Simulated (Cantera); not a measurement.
Cantera with NASA thermochemical tables; ideal gases at 1 bar, condensed phases pure. Values are per mole of reaction as written; species without (g) are pure solids or liquids, kept so even where they would boil at 1 bar.

**Question.** Between 573 and 1773 K, where is each reaction favourable under standard conditions?
- 3 C2H6(g) + 2 KOH → CO2(g) + 5 CH4(g) + 2 K(g)

**Answer.** 
- 3 C2H6(g) + 2 KOH → CO2(g) + 5 CH4(g) + 2 K(g): ΔG° is 163 kJ at 573 K and -424 kJ at 1773 K; it changes sign between 773 and 973 K. ΔH° is 391 kJ and ΔS° 460 J/K at 1773 K.
